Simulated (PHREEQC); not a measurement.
PHREEQC input (ion-association model, wateq4f.dat):

```
SOLUTION_SPECIES
  PO4-3 + 3H+ = H3PO4  # constants of phreeqc.dat
    -log_k 21.721
    -delta_h -10.1 kJ
SOLUTION 1
  temp 25
  units mmol/kgw
  pH 7 charge
  F 26.2
  Si 1.7
  P 47
  S(6) 0.22
END
```

Output:

```
Initial solution 1.

-----------------------------Solution composition------------------------------

	Elements           Molality       Moles

	F                 2.620e-02   2.620e-02
	P                 4.700e-02   4.700e-02
	S(6)              2.200e-04   2.200e-04
	Si                1.700e-03   1.700e-03

----------------------------Description of solution----------------------------

                                       pH  =   1.769      Charge balance
                                       pe  =   4.000
                        Activity of water  =   0.999
                 Ionic strength (mol/kgw)  =   2.099e-02
                       Mass of water (kg)  =   1.000e+00
                 Total alkalinity (eq/kg)  =  -7.364e-02
                       Temperature (°C)  =  25.00
                  Electrical balance (eq)  =  -1.126e-13
 Percent error, 100*(Cat-|An|)/(Cat+|An|)  =  -0.00
                               Iterations  =  10
                                  Total H  = 1.111733e+02
                                  Total O  = 5.569510e+01

----------------------------Distribution of species----------------------------

                                               Log       Log       Log    mole V
   Species          Molality    Activity  Molality  Activity     Gamma  cm³/mol

   H+              1.919e-02   1.703e-02    -1.717    -1.769    -0.052      0.00
   OH-             6.790e-13   5.869e-13   -12.168   -12.231    -0.063     (0)
   H2O             5.551e+01   9.986e-01     1.744    -0.001     0.000     18.07
F             2.620e-02
   HF              1.422e-02   1.429e-02    -1.847    -1.845     0.002     (0)
   SiF6-2          1.700e-03   9.809e-04    -2.770    -3.008    -0.239     (0)
   F-              6.474e-04   5.595e-04    -3.189    -3.252    -0.063     (0)
   H2F2            5.298e-04   5.323e-04    -3.276    -3.274     0.002     (0)
   HF2-            3.550e-05   3.068e-05    -4.450    -4.513    -0.063     (0)
H(0)          4.088e-15
   H2              2.044e-15   2.054e-15   -14.689   -14.687     0.002     (0)
O(0)          0.000e+00
   O2              0.000e+00   0.000e+00   -63.009   -63.006     0.002     (0)
P             4.700e-02
   H3PO4           3.222e-02   3.238e-02    -1.492    -1.490     0.002     (0)
   H2PO4-          1.478e-02   1.291e-02    -1.830    -1.889    -0.059     (0)
   HPO4-2          8.154e-08   4.706e-08    -7.089    -7.327    -0.239     (0)
   PO4-3           4.291e-18   1.245e-18   -17.367   -17.905    -0.537     (0)
S(6)          2.200e-04
   HSO4-           1.151e-04   1.001e-04    -3.939    -4.000    -0.061     (0)
   SO4-2           1.049e-04   6.042e-05    -3.979    -4.219    -0.240     (0)
Si            1.700e-03
   SiF6-2          1.700e-03   9.809e-04    -2.770    -3.008    -0.239     (0)
   H4SiO4          2.484e-07   2.496e-07    -6.605    -6.603     0.002     (0)
   H3SiO4-         2.492e-15   2.160e-15   -14.603   -14.665    -0.062     (0)
   H2SiO4-2        1.483e-26   8.627e-27   -25.829   -26.064    -0.235     (0)

------------------------------Saturation indices-------------------------------

  Phase               SI** log IAP   log K(298 K,   1 atm)

  Chalcedony       -3.05     -6.60   -3.55  SiO2
  Cristobalite     -3.01     -6.60   -3.59  SiO2
  H2(g)           -11.54    -14.69   -3.15  H2
  H2O(g)           -1.51     -0.00    1.51  H2O
  O2(g)           -60.11    -63.01   -2.89  O2
  Quartz           -2.62     -6.60   -3.98  SiO2
  Silicagel        -3.58     -6.60   -3.02  SiO2
  SiO2(a)          -3.89     -6.60   -2.71  SiO2

**For a gas, SI = log10(fugacity). Fugacity = pressure * phi / 1 atm.
  For ideal gases, phi = 1.
```

No solid was allowed to form. H3PO4, which wateq4f.dat lacks, is added to it with the constant of phreeqc.dat. SiF6-2 is the database's only silicon fluoride. Rows of some solids may be left out of the saturation table. The pe isn't typed and stays at its default of 4, so the indices of metals, sulfur and redox gases mean little.
